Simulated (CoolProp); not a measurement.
A single-stage vapour-compression cycle with the fluid: evaporating at 286.15 K (dew point), condensing at 336.15 K (bubble point), superheat 0 K, subcooling 5 K, compressor efficiency 0.9, no pressure losses. The same conditions are run with several fluids, on thermodynamics alone (safety and materials aside).

Values from CoolProp's reference Helmholtz-energy equation of state of each fluid (R152A: Outcalt 1996; R1234ze(E): Thol 2016; R22: Kamei 1995; isohexane: Lemmon 2006; ammonia: Gao 2020; R143a: Lemmon and Jacobsen 2000).

Rank R152A, R1234ze(E), R22, isohexane, ammonia, R143a by cooling COP, highest first.

isohexane (4.29), ammonia (4.25), R152A (4.14), R22 (3.92), R1234ze(E) (3.87), R143a (3.24)

```json
[
 {"fluid": "R152A", "pressure ratio": "3.91", "discharge temperature (K)": "352.4", "refrigerating effect (kJ/kg)": "209", "volumetric capacity (kJ/m³)": "2690"},
 {"fluid": "R1234ze(E)", "pressure ratio": "4.02", "discharge temperature (K)": "336.2", "refrigerating effect (kJ/kg)": "111", "volumetric capacity (kJ/m³)": "2020"},
 {"fluid": "R22", "pressure ratio": "3.48", "discharge temperature (K)": "359.6", "refrigerating effect (kJ/kg)": "135", "volumetric capacity (kJ/m³)": "4250"},
 {"fluid": "isohexane", "pressure ratio": "6.60", "discharge temperature (K)": "336.2", "refrigerating effect (kJ/kg)": "252", "volumetric capacity (kJ/m³)": "155"},
 {"fluid": "ammonia", "pressure ratio": "4.13", "discharge temperature (K)": "402.8", "refrigerating effect (kJ/kg)": "993", "volumetric capacity (kJ/m³)": "5330"},
 {"fluid": "R143a", "pressure ratio": "3.36", "discharge temperature (K)": "346.9", "refrigerating effect (kJ/kg)": "94.8", "volumetric capacity (kJ/m³)": "3850"}
]
```

The compression ends wet for: isohexane.
